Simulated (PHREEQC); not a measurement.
0.025 g of hydrous ferric oxide (600 m²/g; 0.2 weak and 0.005 strong sites per Fe, Dzombak-Morel constants, diffuse double layer) in 1 kg of water with 0.001 mol/kgw of an inert sodium salt and 0.0021 mmol/kgw Ag2SO4 and 0.018 mmol/kgw CdCl2, at 25 °C; the pH is set by adding NaOH or the inert anion's acid. Oxygen alone is held at its pressure in air (log pO2 = -0.68). CO2 from the air is kept out. Nothing may precipitate in this run.

The numbers come from PHREEQC with the ion-association model, wateq4f.dat.

| pH | S sorbed (%) | Ag sorbed (%) | Cd sorbed (%) | surface charge σ (C/m²) | surface potential ψ (mV) |
|---|---|---|---|---|---|
| 4 | 99.9 | 0.0 | 0.0 | 0.109 | 205 |
| 4.67 | ? | ? | 0.0 | 0.062 | 178 |
| 5.33 | 95.7 | 0.4 | 0.2 | 0.033 | 147 |
| 6 | 65.3 | 1.3 | 2.1 | 0.018 | 115 |
| 6.67 | 14.2 | 1.3 | 7.2 | 0.009 | 84 |
| 7.33 | 1.2 | 0.9 | 18.1 | ? | 51 |
| 8 | 0.2 | 1.8 | 56.8 | 0.002 | ? |
| 8.67 | 0.0 | 5.4 | ? | 0.001 | ? |
| 9.33 | 0.0 | 17.9 | 99.1 | -0.002 | -25 |
| 10 | 0.0 | 47.3 | 99.9 | -0.006 | -61 |
| 10.67 | 0.0 | 77.6 | ? | -0.014 | -96 |
| 11.33 | 0.0 | 90.9 | 99.9 | -0.037 | ? |
| 12 | 0.0 | 88.7 | 99.5 | -0.086 | -133 |

Problem. What belongs in the gaps?

Solution. 
- 4.67, S sorbed (%): 99.6
- 4.67, Ag sorbed (%): 0.1
- 7.33, surface charge σ (C/m²): 0.004
- 8, surface potential ψ (mV): 29
- 8.67, Cd sorbed (%): 90.3
- 8.67, surface potential ψ (mV): 7
- 10.67, Cd sorbed (%): 100.0
- 11.33, surface potential ψ (mV): -124
